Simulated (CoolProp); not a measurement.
A single-stage vapour-compression cycle with the fluid: evaporating at 289.15 K (dew point), condensing at 349.15 K (bubble point), superheat 5 K, subcooling 8 K, compressor efficiency 0.7, no pressure losses. The same conditions are run with several fluids, on thermodynamics alone (safety and materials aside).

The numbers come from the reference Helmholtz-energy equation of state of each fluid (R227EA: Lemmon 2016; diethyl ether: Thol 2014; 1-butene: Lemmon 2005; cyclopropane: Polt 1992; methanol: de Reuck 1993; R142b: Lemmon 2006) in CoolProp. The equations of Platzer and Polt are older, rougher fits.

```json
[
 {"fluid": "R227EA", "cooling COP": "2.06", "pressure ratio": "4.98", "discharge temperature (K)": "349.1", "refrigerating effect (kJ/kg)": "56.1", "volumetric capacity (kJ/m³)": "1490"},
 {"fluid": "diethyl ether", "cooling COP": "2.73", "pressure ratio": "7.24", "discharge temperature (K)": "355.6", "refrigerating effect (kJ/kg)": "257", "volumetric capacity (kJ/m³)": "401"},
 {"fluid": "1-butene", "cooling COP": "2.67", "pressure ratio": "4.89", "discharge temperature (K)": "364.8", "refrigerating effect (kJ/kg)": "252", "volumetric capacity (kJ/m³)": "1390"},
 {"fluid": "cyclopropane", "cooling COP": "2.66", "pressure ratio": "4.15", "discharge temperature (K)": "384.2", "refrigerating effect (kJ/kg)": "298", "volumetric capacity (kJ/m³)": "3230"},
 {"fluid": "methanol", "cooling COP": "2.86", "pressure ratio": "15.0", "discharge temperature (K)": "517.1", "refrigerating effect (kJ/kg)": "1060", "volumetric capacity (kJ/m³)": "147"},
 {"fluid": "R142b", "cooling COP": "2.65", "pressure ratio": "4.99", "discharge temperature (K)": "368.5", "refrigerating effect (kJ/kg)": "141", "volumetric capacity (kJ/m³)": "1590"}
]
```

The compression ends wet for: R227EA.
